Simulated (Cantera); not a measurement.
What does this Cantera script print?

```python
import numpy as np
import cantera as ct

gas = ct.Solution("gri30.yaml")
gas.TPX = 575, 100000, {'C2H4': 1, 'O2': 2.31, 'N2': 10.4}
flame = ct.FreeFlame(gas, width=0.04)
flame.set_refine_criteria(ratio=3, slope=0.08, curve=0.16)
flame.transport_model = "mixture-averaged"
flame.solve(loglevel=0, auto=True)
z, T = flame.grid, flame.T
thick = (T[-1] - T[0]) / np.gradient(T, z).max()
show = ['C2H4', 'O2', 'H2', 'HO2', 'H', 'H2O']
print(f"laminar burning velocity  {flame.velocity[0] * 100:.3f} cm/s")
print(f"burnt temperature         {T[-1]:.1f} K")
print(f"thermal thickness         {thick * 1e3:.4f} mm")
print(f"grid points               {len(z)}")
z0 = z[flame.heat_release_rate.argmax()]
print(f"{'z/mm':>9s}{'T/K':>9s}{'u/(m/s)':>9s}" + "".join(f"{s:>11s}" for s in show))
rows = []
for k in (-3, -2, -1.5, -1, -0.5, -0.25, 0, 0.25, 0.5, 1, 2, 4, 8):
    zz = z0 + k * thick
    rows.append([k * thick, np.interp(zz, z, T), np.interp(zz, z, flame.velocity),
                 *(np.interp(zz, z, flame.X[gas.species_index(s)]) for s in show)])
    print(f"{rows[-1][0] * 1e3:9.3f}{rows[-1][1]:9.1f}{rows[-1][2]:9.3f}" + "".join(f"{x:11.3e}" for x in rows[-1][3:]))
```

Output:

```
laminar burning velocity  204.106 cm/s
burnt temperature         2313.6 K
thermal thickness         0.2519 mm
grid points               159
     z/mm      T/K  u/(m/s)       C2H4         O2         H2        HO2          H        H2O
   -0.756    575.0    2.042  7.291e-02  1.684e-01  4.068e-04  6.727e-08  1.097e-13  2.811e-06
   -0.504    575.3    2.045  7.283e-02  1.682e-01  1.591e-03  1.568e-06  2.549e-11  4.833e-05
   -0.378    576.8    2.054  7.268e-02  1.678e-01  3.296e-03  9.313e-06  7.421e-10  2.411e-04
   -0.252    591.8    2.117  7.205e-02  1.660e-01  7.471e-03  8.200e-05  4.646e-08  1.767e-03
   -0.126    828.2    3.016  6.240e-02  1.461e-01  1.771e-02  6.673e-04  6.667e-05  1.953e-02
   -0.063   1218.2    4.526  4.117e-02  1.105e-01  2.498e-02  7.477e-04  9.315e-04  4.621e-02
    0.000   1617.6    6.138  1.537e-02  6.841e-02  3.035e-02  3.094e-04  3.449e-03  7.410e-02
    0.063   1882.1    7.223  2.563e-03  3.735e-02  3.016e-02  5.642e-05  7.103e-03  9.261e-02
    0.126   2001.5    7.696  1.910e-04  2.020e-02  2.704e-02  1.011e-05  1.061e-02  1.014e-01
    0.252   2055.2    7.871  3.023e-07  8.740e-03  2.428e-02  2.264e-06  1.437e-02  1.040e-01
    0.504   2087.2    7.951  6.993e-12  5.256e-03  2.550e-02  1.428e-06  1.515e-02  1.014e-01
    1.008   2123.2    8.061  5.116e-17  4.113e-03  2.595e-02  1.117e-06  1.353e-02  1.019e-01
    2.015   2169.2    8.209  3.783e-22  3.096e-03  2.545e-02  8.329e-07  1.078e-02  1.047e-01
```

Detailed kinetics in Cantera: GRI-Mech 3.0 (53 species, 325 reactions). GRI-Mech 3.0 was tuned for natural gas; its chemistry of ethylene as a main component is partial and can be far from experiment. Burning velocities carry a grid error of a few per cent, more on coarse grids.
